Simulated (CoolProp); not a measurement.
Properties of CF3OCH3 (HFE-143m) at several states (Tc = 377.9 K, pc = 3.645 MPa, ω = 0.289).

The numbers come from the reference Helmholtz-energy equation of state, Akasaka 2012 in CoolProp.

| T (K) | p (MPa) | phase | density (kg/m³) | cp (kJ/(kg K)) | cv (kJ/(kg K)) | fugacity coefficient |
|---|---|---|---|---|---|---|
| 248.6 | 0.0937 | gas | [?] | [?] | 0.7678 | 0.9551 |
| 261.3 | 0.0147 | gas | 0.6809 | [?] | 0.7620 | 0.9941 |
| 301.9 | 0.0492 | gas | 1.983 | 0.9302 | 0.8419 | 0.9888 |

What belongs in the gaps?


- 248.6, density (kg/m³): 4.756
- 248.6, cp (kJ/(kg K)): 0.8783
- 261.3, cp (kJ/(kg K)): 0.8480
